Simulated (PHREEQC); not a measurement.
Part of a PHREEQC output (ion-association model, wateq4f.dat) (species under 1e-09 mol/kgw left out):

```
Initial solution 1.

-----------------------------Solution composition------------------------------

	Elements           Molality       Moles

	Cl                8.000e-03   8.000e-03
	Na                8.000e-03   8.000e-03
	S(6)              1.700e-03   1.700e-03

----------------------------Description of solution----------------------------

                                       pH  =   2.596      Charge balance
                                       pe  =   4.000
                        Activity of water  =   1.000
                 Ionic strength (mol/kgw)  =   1.187e-02
                       Mass of water (kg)  =   1.000e+00
                 Total alkalinity (eq/kg)  =  -3.400e-03
                       Temperature (°C)  =  70.00
                  Electrical balance (eq)  =   2.362e-13
 Percent error, 100*(Cat-|An|)/(Cat+|An|)  =   0.00
                               Iterations  =   7
                                  Total H  = 1.110158e+02
                                  Total O  = 5.551302e+01

----------------------------Distribution of species----------------------------

                                               Log       Log       Log    mole V
   Species          Molality    Activity  Molality  Activity     Gamma  cm³/mol

   H+              2.819e-03   2.538e-03    -2.550    -2.596    -0.046      0.00
   H2O             5.551e+01   9.997e-01     1.744    -0.000     0.000     18.43
Cl            8.000e-03
   Cl-             8.000e-03   7.069e-03    -2.097    -2.151    -0.054     (0)
Na            8.000e-03
   Na+             7.966e-03   7.064e-03    -2.099    -2.151    -0.052     (0)
   NaSO4-          3.442e-05   3.063e-05    -4.463    -4.514    -0.051     (0)
S(6)          1.700e-03
   SO4-2           1.085e-03   6.751e-04    -2.965    -3.171    -0.206     (0)
   HSO4-           5.807e-04   5.149e-04    -3.236    -3.288    -0.052     (0)
   NaSO4-          3.442e-05   3.063e-05    -4.463    -4.514    -0.051     (0)

------------------------------Saturation indices-------------------------------

  Phase               SI** log IAP   log K(343 K,   1 atm)

  H2(g)           -13.19    -16.51   -3.32  H2
  H2O(g)           -0.50     -0.00    0.50  H2O
  Halite           -5.97     -4.30    1.67  NaCl
  Mirabilite       -8.19     -7.47    0.71  Na2SO4:10H2O
  O2(g)           -43.65    -46.74   -3.09  O2
  Thenardite       -7.24     -7.47   -0.23  Na2SO4

**For a gas, SI = log10(fugacity). Fugacity = pressure * phi / 1 atm.
  For ideal gases, phi = 1.
```

What share of the S does its main species hold, and what mean charge does dissolved S carry?

SO4-2 holds 64 % of the S; over all its species the charge per S is -1.64.

This is a speciation only: nothing precipitates in the calculation. Species that the database lacks are ignored. Constants without temperature data keep their 25 °C values here. Rows of some solids may be left out of the saturation table. The pe isn't typed and stays at its default of 4, so the indices of metals, sulfur and redox gases mean little. Solids whose constants lack an enthalpy keep their 25 °C log K in the table.
